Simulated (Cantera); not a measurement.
An adiabatic, constant-pressure homogeneous reactor starts with C2H4 : O2 : N2 = 1 : 1.67 : 6.27 (molar parts), equivalence ratio 1.8, at 1675 K and 1.09 atm. Integrator tolerance rtol = 1e-08.

Detailed kinetics in Cantera: GRI-Mech 3.0 (53 species, 325 reactions). GRI-Mech 3.0 was tuned for natural gas; its chemistry of ethylene as a main component is partial and can be far from experiment.

| quantity | before | after |
|---|---|---|
| time of steepest temperature rise | 15.7 µs | 11.7 µs |
| temperature at 2.00 s | 2889 K | 2913 K |
| equilibrium temperature | 2889 K | 2913 K |
| x(C2H4) at 2.00 s | <1e-12 (gas-phase equilibrium <1e-12) | <1e-12 (gas-phase equilibrium <1e-12) |
| x(O2) at 2.00 s | 0.000934 (gas-phase equilibrium 0.000934) | 0.000823 (gas-phase equilibrium 0.000823) |
| x(CH4) at 2.00 s | 1.05e-12 (gas-phase equilibrium 1.22e-12) | 1.84e-12 (gas-phase equilibrium 2.13e-12) |
| x(OH) at 2.00 s | 0.00974 (gas-phase equilibrium 0.00974) | 0.00928 (gas-phase equilibrium 0.00928) |
| x(N2O) at 2.00 s | 1.24e-7 (gas-phase equilibrium 1.24e-7) | 1.40e-7 (gas-phase equilibrium 1.40e-7) |

Question: Which change was made?
A) pressure from 1.09 atm to 1.48 atm
B) C2H4 1 to 0.39 parts
C) C2H4 1 to 0.45 parts
D) pressure from 1.09 atm to 0.987 atm

Answer: A, pressure from 1.09 atm to 1.48 atm
